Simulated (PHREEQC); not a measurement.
# Nickel, zinc or cadmium bath (model solution)

Dissolve 140 mmol/kgw CdCl2, 0.087 mmol/kgw KCl and 49 mmol/kgw FeSO4 at 25 °C. Closed to the air; pH follows from the charge balance.

The numbers come from PHREEQC with the ion-association model, wateq4f.dat.

### Question
Give the saturation index SI = log(IAP/K) of Cd(OH)2 (Cd(OH)2), CdOHCl (CdOHCl), Melanterite (FeSO4:7H2O), before anything precipitates. Which could form?

### Answer
Cd(OH)2 -4.97; CdOHCl -1.29; Melanterite -2.00. All of them are undersaturated. (pH 5.44.)
